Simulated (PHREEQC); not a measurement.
PHREEQC input (Pitzer model, pitzer.dat):

```
SOLUTION 1
  temp 55
  units mol/kgw
  pH 7 charge
  Cl 0.0116
  Sr 0.0058
  C(4) 0.00058
  Si 6.4e-05
END
```

Output (species under 1e-10 mol/kgw left out):

```
Initial solution 1.

-----------------------------Solution composition------------------------------

	Elements           Molality       Moles

	C(4)              5.800e-04   5.800e-04
	Cl                1.160e-02   1.160e-02
	Si                6.400e-05   6.400e-05
	Sr                5.800e-03   5.800e-03

----------------------------Description of solution----------------------------

                                       pH  =   4.760      Charge balance
                                       pe  =   4.000
    Specific Conductance (µS/cm,  55°C)  = 2444
                        Density (g/cm³)  =   0.98650
                               Volume (L)  =   1.01465
                        Activity of water  =   1.000
                 Ionic strength (mol/kgw)  =   1.742e-02
                       Mass of water (kg)  =   1.000e+00
                 Total alkalinity (eq/kg)  =   9.698e-16
                       Total CO2 (mol/kg)  =   5.800e-04
                       Temperature (°C)  =  55.00
                  Electrical balance (eq)  =   6.364e-12
 Percent error, 100*(Cat-|An|)/(Cat+|An|)  =   0.00
                               Iterations  =  11
                         Gamma iterations  =   3
                      Osmotic coefficient  =   0.92121
                         Density of water  =   0.98569
                                  Total H  = 1.110127e+02
                                  Total O  = 5.550765e+01

----------------------------Distribution of species----------------------------

                                                    MacInnes  MacInnes
                                MacInnes       Log       Log       Log    mole V
   Species          Molality    Activity  Molality  Activity     Gamma  cm³/mol

   H+              1.999e-05   1.739e-05    -4.699    -4.760    -0.060      0.00
   OH-             4.945e-09   4.208e-09    -8.306    -8.376    -0.070     -3.71
   H2O             5.551e+01   9.997e-01     1.744    -0.000     0.000     18.28
C(4)          5.800e-04
   CO2             5.600e-04   5.599e-04    -3.252    -3.252    -0.000     35.92
   HCO3-           1.998e-05   1.706e-05    -4.699    -4.768    -0.069     25.98
   CO3-2           1.266e-10   6.670e-11    -9.898   -10.176    -0.278     -2.52
Cl            1.160e-02
   Cl-             1.160e-02   1.009e-02    -1.936    -1.996    -0.061     18.28
Si            6.400e-05
   H4SiO4          6.400e-05   6.400e-05    -4.194    -4.194     0.000     50.28
   H3SiO4-         1.516e-09   1.292e-09    -8.819    -8.889    -0.070     28.16
Sr            5.800e-03
   Sr+2            5.800e-03   3.400e-03    -2.237    -2.469    -0.232    -18.11

------------------------------Saturation indices-------------------------------

  Phase               SI** log IAP   log K(328 K,   1 atm)

  Chalcedony       -0.96     -4.19   -3.23  SiO2
  CO2(g)           -1.50     -3.25   -1.75  CO2
  H2O(g)           -0.81     -0.00    0.81  H2O
  Quartz           -0.61     -4.19   -3.58  SiO2
  SiO2(a)          -1.76     -4.19   -2.43  SiO2

**For a gas, SI = log10(fugacity). Fugacity = pressure * phi / 1 atm.
  For ideal gases, phi = 1.
```

No solid was allowed to form. At this temperature some constants are extrapolated from 25 °C, and those without enthalpy data are left unchanged. Rows of some solids may be left out of the saturation table. The pe isn't typed and stays at its default of 4, so the indices of metals, sulfur and redox gases mean little. Solids whose constants lack an enthalpy keep their 25 °C log K in the table.
